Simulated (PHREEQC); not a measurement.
PHREEQC input (ion-association model, phreeqc.dat):

```
SOLUTION 1
  temp 10
  units mol/kgw
  pH 7 charge
  F 0.2628
  N(-3) 0.0176
  Si 0.04
END
```

Output (species under 1e-10 mol/kgw left out):

```
Initial solution 1.

-----------------------------Solution composition------------------------------

	Elements           Molality       Moles

	F                 2.628e-01   2.628e-01
	N(-3)             1.760e-02   1.760e-02
	Si                4.000e-02   4.000e-02

----------------------------Description of solution----------------------------

                                       pH  =   1.287      Charge balance
                                       pe  =   4.000
    Specific Conductance (µS/cm,  10°C)  = 13139
                        Density (g/cm³)  =   1.00395
                               Volume (L)  =   1.00256
                        Activity of water  =   0.998
                 Ionic strength (mol/kgw)  =   1.205e-01
                       Mass of water (kg)  =   1.000e+00
                 Total alkalinity (eq/kg)  =  -2.452e-01
                       Temperature (°C)  =  10.00
                  Electrical balance (eq)  =  -4.088e-10
 Percent error, 100*(Cat-|An|)/(Cat+|An|)  =  -0.00
                               Iterations  =  12
                                  Total H  = 1.111680e+02
                                  Total O  = 5.550622e+01

----------------------------Distribution of species----------------------------

                                               Log       Log       Log    mole V
   Species          Molality    Activity  Molality  Activity     Gamma  cm³/mol

   H+              6.295e-02   5.168e-02    -1.201    -1.287    -0.086      0.00
   H2O             5.551e+01   9.976e-01     1.744    -0.001     0.000     18.02
F             2.628e-01
   SiF6-2          4.000e-02   1.447e-02    -1.398    -1.839    -0.441     42.21
   HF              2.222e-02   2.284e-02    -1.653    -1.641     0.012     11.64
   F-              5.089e-04   3.827e-04    -3.293    -3.417    -0.124     -1.42
   HF2-            3.738e-05   2.899e-05    -4.427    -4.538    -0.110     21.35
N(-3)         1.760e-02
   NH4+            1.760e-02   1.291e-02    -1.754    -1.889    -0.135     17.52
Si            4.000e-02
   SiF6-2          4.000e-02   1.447e-02    -1.398    -1.839    -0.441     42.21
   H4SiO4          9.607e-08   9.877e-08    -7.017    -7.005     0.012     53.67

------------------------------Saturation indices-------------------------------

  Phase               SI** log IAP   log K(283 K,   1 atm)

  Chalcedony       -3.27     -7.00   -3.73  SiO2
  H2(g)           -10.60    -13.65   -3.05  H2
  H2O(g)           -1.91     -0.00    1.91  H2O
  NH3(g)          -12.46    -10.33    2.13  NH3
  O2(g)           -67.40    -70.17   -2.77  O2
  Quartz           -2.79     -7.00   -4.21  SiO2
  SiO2(a)          -4.16     -7.00   -2.84  SiO2

**For a gas, SI = log10(fugacity). Fugacity = pressure * phi / 1 atm.
  For ideal gases, phi = 1.
```

This is a speciation only: nothing precipitates in the calculation. Constants without temperature data keep their 25 °C values here. SiF6-2 is the database's only silicon fluoride. Rows of some solids may be left out of the saturation table. The pe isn't typed and stays at its default of 4, so the indices of metals, sulfur and redox gases mean little. The printed conductance leaves out ions that have no diffusion coefficient in the database. Solids whose constants lack an enthalpy keep their 25 °C log K in the table.
